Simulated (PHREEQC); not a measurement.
Part of a PHREEQC output (ion-association model, wateq4f.dat) (species under 1e-09 mol/kgw left out):

```
Initial solution 1.

-----------------------------Solution composition------------------------------

	Elements           Molality       Moles

	F                 2.301e-01   2.301e-01
	N(-3)             1.100e-04   1.100e-04

----------------------------Description of solution----------------------------

                                       pH  =   1.945      Charge balance
                                       pe  =   4.000
                        Activity of water  =   0.997
                 Ionic strength (mol/kgw)  =   1.264e-02
                       Mass of water (kg)  =   1.000e+00
                 Total alkalinity (eq/kg)  =  -2.300e-01
                       Temperature (°C)  =  25.00
                  Electrical balance (eq)  =  -5.954e-11
 Percent error, 100*(Cat-|An|)/(Cat+|An|)  =  -0.00
                               Iterations  =   9
                                  Total H  = 1.112429e+02
                                  Total O  = 5.550622e+01

----------------------------Distribution of species----------------------------

                                               Log       Log       Log    mole V
   Species          Molality    Activity  Molality  Activity     Gamma  cm³/mol

   H+              1.253e-02   1.135e-02    -1.902    -1.945    -0.043      0.00
   H2O             5.551e+01   9.967e-01     1.744    -0.001     0.000     18.07
F             2.301e-01
   HF              1.279e-01   1.282e-01    -0.893    -0.892     0.001     (0)
   H2F2            4.272e-02   4.285e-02    -1.369    -1.368     0.001     (0)
   F-              8.470e-03   7.536e-03    -2.072    -2.123    -0.051     (0)
   HF2-            4.167e-03   3.708e-03    -2.380    -2.431    -0.051     (0)
N(-3)         1.100e-04
   NH4+            1.100e-04   9.813e-05    -3.959    -4.008    -0.050     (0)

------------------------------Saturation indices-------------------------------

  Phase               SI** log IAP   log K(298 K,   1 atm)

  H2(g)           -11.89    -15.04   -3.15  H2
  H2O(g)           -1.51     -0.00    1.51  H2O
  NH3(g)          -13.08    -11.31    1.77  NH3
  O2(g)           -59.41    -62.30   -2.89  O2

**For a gas, SI = log10(fugacity). Fugacity = pressure * phi / 1 atm.
  For ideal gases, phi = 1.
```

What share of the F does its main species hold, and what mean charge does dissolved F carry?

HF holds 56 % of the F; over all its species the charge per F is -0.05.

No solid was allowed to form. Species that the database lacks are ignored. wateq4f.dat counts part of the HF as a dimer, H2F2, which phreeqc.dat doesn't know; its constant is uncertain. Rows of some solids may be left out of the saturation table. The pe isn't typed and stays at its default of 4, so the indices of metals, sulfur and redox gases mean little.
